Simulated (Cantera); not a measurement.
A perfectly stirred reactor is fed with CH₄ : O₂ : N₂ = 1 : 1.7 : 8.64 (molar parts), at 0.987 atm; it is adiabatic with a 775 K inlet, and is followed from long to short residence time, starting on the burning branch (τ in s: 0.025, 0.0097, 0.0038, 0.0015, 0.00057, 0.00022, 8.7e-05, 3.4e-05, 1.3e-05).

Detailed kinetics in Cantera: GRI-Mech 3.0 (53 species, 325 reactions).

Problem. Predict: blow-out, bracketed by the residence times tried; x(CH₄) at τ = 25.0 ms; x(O₂) at τ = 25.0 ms; x(NO) at τ = 25.0 ms; x(H₂O₂) at τ = 25.0 ms; x(CH₂CO) at τ = 25.0 ms; x(CH₄) at τ = 0.570 ms; x(O₂) at τ = 0.570 ms; x(NO) at τ = 0.570 ms; x(H₂O₂) at τ = 0.570 ms; x(CH₂CO) at τ = 0.570 ms.

Solution. 
* **blow-out, bracketed by the residence times tried**: burning at 87.0 µs, out at 34.0 µs
* **x(CH₄) at τ = 25.0 ms**: 1.44e-5
* **x(O₂) at τ = 25.0 ms**: 0.000886
* **x(NO) at τ = 25.0 ms**: 0.000438
* **x(H₂O₂) at τ = 25.0 ms**: 2.81e-8
* **x(CH₂CO) at τ = 25.0 ms**: 1.43e-8
* **x(CH₄) at τ = 0.570 ms**: 0.000187
* **x(O₂) at τ = 0.570 ms**: 0.00596
* **x(NO) at τ = 0.570 ms**: 0.000214
* **x(H₂O₂) at τ = 0.570 ms**: 1.16e-7
* **x(CH₂CO) at τ = 0.570 ms**: 1.79e-7
